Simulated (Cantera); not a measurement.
**Silicon oxide and oxynitride deposition: SiH2Cl2 + H2O + H2**

Input: 1 mol SiH2Cl2, a varied amount of H2O, 20 mol H2, at 75.0 Torr.

Method: chemical equilibrium by Gibbs-energy minimisation in Cantera with the NASA 1993 tables (ideal gas, pure condensed phases). Candidate condensed phases: H2O, Si, SiO2; 30 gas species. Mutual solubility and eutectic melting of coexisting phases are not modelled. The tables' values for SiCl3 are old estimates. The tables hold silica as quartz up to 1696 K and as liquid above; real silica turns to tridymite and cristobalite and melts near 1996 K. Rates play no part.

**Question.** Map the stable condensed phases over T = 752, 852, 952, 1052, 1152, 1252, 1352, 1452, 1552, 1652 °C and n(H2O) in mol = 0.81, 1.2, 1.6, 2.3, 3.3, 4.7, 6.8, 9.6, 14.

**Answer.** 
```
T in °C \ n(H2O) in mol
         0.81  1.2  1.6  2.3  3.3  4.7  6.8  9.6   14
   1652     A    B    B    B    B    B    B    B    B
   1552     A    B    B    B    B    B    B    B    B
   1452     A    B    B    B    B    B    B    B    B
   1352     B    B    B    B    B    B    B    B    B
   1252     C    C    B    B    B    B    B    B    B
   1152     C    C    B    B    B    B    B    B    B
   1052     C    C    B    B    B    B    B    B    B
    952     C    C    B    B    B    B    B    B    B
    852     C    C    B    B    B    B    B    B    B
    752     C    B    B    B    B    B    B    B    B
```
A: gas only; B: SiO2; C: Si + SiO2.
